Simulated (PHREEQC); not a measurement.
**Spent oxide etchant: an equilibrium model**

Dissolve 0.0039 mol/kgw HF, 0.076 mol/kgw (NH4)2SiF6, 0.015 mol/kgw HBF4 and 0.037 mol/kgw HCl at 15 °C. It is in equilibrium with CO2 at log p = -3.4 (atm). Otherwise closed; pH follows from the charge balance.

Computed with PHREEQC (ion-association model, phreeqc.dat).

**Question.** Give the saturation index SI = log(IAP/K) of Quartz (SiO2), SiO2(a) (SiO2), Chalcedony (SiO2), before anything precipitates. Which could form?

**Answer.** Quartz +0.06; SiO2(a) -1.27; Chalcedony -0.40. Supersaturated: Quartz. (pH 1.39.)

SiF6-2 is the database's only silicon fluoride. Real BF4- forms and hydrolyses slowly; the run takes it at equilibrium.
